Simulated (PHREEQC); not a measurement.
Predominance of Cd at 25 °C: total Cd 0.002 mol/kgw, in an inert sodium salt; pH is set by adding NaOH or an inert acid, and the ionic strength runs from 0.020 to 0.55 mol/kgw over the map. No CO2 enters from the air. The second axis is log10 of total C(4) in mol/kgw; Cd is present as Cd, under 0.21 atm of O2. Only these solids could form: Cd(OH)2, Otavite.  Each point names the form that holds most of the Cd.

Model: ion-association model, wateq4f.dat, run in PHREEQC.

Question: At log total C(4) = -4, how does the predominant form change with pH (grid from 1 to 13, step 0.75)?

Answer: Cd+2 at pH 1 to 7.75; Cd(OH)2 (solid) at pH 8.5 to 13.

Question: At log total C(4) = -3, how does the predominant form change with pH (grid from 1 to 13, step 0.75)?

Answer: Cd+2 at pH 1 to 7; Otavite (solid) at pH 7.75 to 9.25; Cd(OH)2 (solid) at pH 10 to 13.

Phases and species missing from the database can't appear, and slow reactions may keep a real system off this map.
